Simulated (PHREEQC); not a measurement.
Part of a PHREEQC output (ion-association model, phreeqc.dat) (species under 1e-09 mol/kgw left out):

```
Initial solution 1.

-----------------------------Solution composition------------------------------

	Elements           Molality       Moles

	B                 4.600e-02   4.600e-02
	Cl                4.900e-03   4.900e-03
	Cu(2)             2.300e-01   2.300e-01
	N(5)              4.600e-01   4.600e-01

----------------------------Description of solution----------------------------

                                       pH  =   2.432      Charge balance
                                       pe  =   4.000
    Specific Conductance (µS/cm,  20°C)  = 31325
                        Density (g/cm³)  =   1.03420
                               Volume (L)  =   1.01157
                        Activity of water  =   0.987
                 Ionic strength (mol/kgw)  =   6.939e-01
                       Mass of water (kg)  =   1.000e+00
                 Total alkalinity (eq/kg)  =  -4.900e-03
                       Temperature (°C)  =  20.00
                  Electrical balance (eq)  =   2.719e-14
 Percent error, 100*(Cat-|An|)/(Cat+|An|)  =   0.00
                               Iterations  =  10
                                  Total H  = 1.111553e+02
                                  Total O  = 5.702422e+01

----------------------------Distribution of species----------------------------

                                               Log       Log       Log    mole V
   Species          Molality    Activity  Molality  Activity     Gamma  cm³/mol

   H+              4.900e-03   3.701e-03    -2.310    -2.432    -0.122      0.00
   H2O             5.551e+01   9.873e-01     1.744    -0.006     0.000     18.05
B             4.600e-02
   H3BO3           4.600e-02   5.397e-02    -1.337    -1.268     0.069     38.83
   H2BO3-          1.019e-08   7.647e-09    -7.992    -8.116    -0.125     (0)
Cl            4.900e-03
   Cl-             4.410e-03   2.784e-03    -2.356    -2.555    -0.200     18.61
   CuCl+           4.895e-04   3.079e-04    -3.310    -3.512    -0.201      3.23
   CuCl2           3.713e-07   4.356e-07    -6.430    -6.361     0.069     24.79
Cu(2)         2.300e-01
   Cu+2            2.295e-01   5.272e-02    -0.639    -1.278    -0.639    -25.31
   CuCl+           4.895e-04   3.079e-04    -3.310    -3.512    -0.201      3.23
   CuCl2           3.713e-07   4.356e-07    -6.430    -6.361     0.069     24.79
   CuOH+           2.236e-07   1.406e-07    -6.651    -6.852    -0.201     (0)
   Cu2(OH)2+2      1.645e-08   5.223e-09    -7.784    -8.282    -0.498     (0)
N(5)          4.600e-01
   NO3-            4.600e-01   2.699e-01    -0.337    -0.569    -0.232     29.80

------------------------------Saturation indices-------------------------------

  Phase               SI** log IAP   log K(293 K,   1 atm)

  H2(g)           -12.90    -15.99   -3.09  H2
  H2O(g)           -1.64     -0.01    1.63  H2O
  O2(g)           -59.20    -62.05   -2.85  O2

**For a gas, SI = log10(fugacity). Fugacity = pressure * phi / 1 atm.
  For ideal gases, phi = 1.
```

Question: What share of the Cl does its main species hold, and what mean charge does dissolved Cl carry?

Answer: Cl- holds 90 % of the Cl; over all its species the charge per Cl is -0.80.

No solid was allowed to form. Rows of some solids may be left out of the saturation table. The pe isn't typed and stays at its default of 4, so the indices of metals, sulfur and redox gases mean little.
